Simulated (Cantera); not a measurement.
Feed: 1 mol Si, 2.5 mol Br2, held at 1200 Pa.

These are equilibrium values from Cantera (NASA tables, ideal gas, pure condensed phases), not measurements of a reactor. Candidate condensed phases: Br2, Si; 9 gas species. The tables' values for SiBr3 are old estimates; treat these amounts as uncertain. The numbers say what is thermodynamically allowed, not how fast it happens.

x: gas mole fraction; nothing condenses.

```json
[
 {"T (K)": "1323", "x SiBr4": "0.558", "x Br": "0.323", "x Br2": "0.118", "x SiBr3": "0.000786", "x SiBr2": "4.16e-5", "x SiBr": "3.25e-12"},
 {"T (K)": "1348", "x SiBr4": "0.548", "x Br": "0.351", "x Br2": "___", "x SiBr3": "0.00122", "x SiBr2": "___", "x SiBr": "1.31e-11"},
 {"T (K)": "1373", "x SiBr4": "0.538", "x Br": "0.377", "x Br2": "0.0830", "x SiBr3": "0.00189", "x SiBr2": "0.000203", "x SiBr": "5.16e-11"},
 {"T (K)": "1398", "x SiBr4": "0.529", "x Br": "0.399", "x Br2": "0.0684", "x SiBr3": "0.00291", "x SiBr2": "0.000440", "x SiBr": "1.98e-10"},
 {"T (K)": "1423", "x SiBr4": "0.519", "x Br": "0.419", "x Br2": "0.0559", "x SiBr3": "0.00443", "x SiBr2": "0.000941", "x SiBr": "7.43e-10"},
 {"T (K)": "1448", "x SiBr4": "0.509", "x Br": "0.437", "x Br2": "0.0455", "x SiBr3": "0.00666", "x SiBr2": "0.00198", "x SiBr": "2.70e-9"},
 {"T (K)": "1473", "x SiBr4": "0.496", "x Br": "0.454", "x Br2": "___", "x SiBr3": "0.00984", "x SiBr2": "___", "x SiBr": "9.40e-9"},
 {"T (K)": "1498", "x SiBr4": "0.478", "x Br": "0.470", "x Br2": "0.0303", "x SiBr3": "0.0142", "x SiBr2": "0.00804", "x SiBr": "3.11e-8"}
]
```

**Question.** Complete the blanks.

**Answer.** 
- 1473, x Br2: 0.0370
- 1473, x SiBr2: 0.00406
- 1348, x Br2: 0.0996
- 1348, x SiBr2: 9.22e-5
